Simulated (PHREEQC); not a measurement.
30 mol of Sylvite (KCl) is brought to equilibrium with 1 kg of water holding 0.067 mol/kgw NaOH, at 88 °C and several pressures. The system is closed to CO2. The run lets Sylvite, Halite precipitate or redissolve, and no other solid.

The numbers come from PHREEQC with the Pitzer model, pitzer.dat.

```json
[
 {"P (atm)": "1", "pH": "11.30", "dissolved K (mol/kgw)": "7.03", "dissolved Cl (mol/kgw)": "7.03"},
 {"P (atm)": "50", "pH": "11.29", "dissolved K (mol/kgw)": "7.04", "dissolved Cl (mol/kgw)": "7.04"},
 {"P (atm)": "100", "pH": "11.28", "dissolved K (mol/kgw)": "7.05", "dissolved Cl (mol/kgw)": "7.05"},
 {"P (atm)": "200", "pH": "11.27", "dissolved K (mol/kgw)": "7.08", "dissolved Cl (mol/kgw)": "7.08"},
 {"P (atm)": "300", "pH": "11.25", "dissolved K (mol/kgw)": "7.10", "dissolved Cl (mol/kgw)": "7.10"},
 {"P (atm)": "400", "pH": "11.23", "dissolved K (mol/kgw)": "7.12", "dissolved Cl (mol/kgw)": "7.12"},
 {"P (atm)": "500", "pH": "11.21", "dissolved K (mol/kgw)": "7.15", "dissolved Cl (mol/kgw)": "7.15"},
 {"P (atm)": "600", "pH": "11.19", "dissolved K (mol/kgw)": "7.17", "dissolved Cl (mol/kgw)": "7.17"},
 {"P (atm)": "800", "pH": "11.15", "dissolved K (mol/kgw)": "7.21", "dissolved Cl (mol/kgw)": "7.21"},
 {"P (atm)": "1000", "pH": "11.11", "dissolved K (mol/kgw)": "7.26", "dissolved Cl (mol/kgw)": "7.26"}
]
```

In brines, pH and single-ion activities rest on the MacInnes convention. Away from 25 °C the constants follow the database's enthalpies or fits; those with neither stay at their 25 °C values.
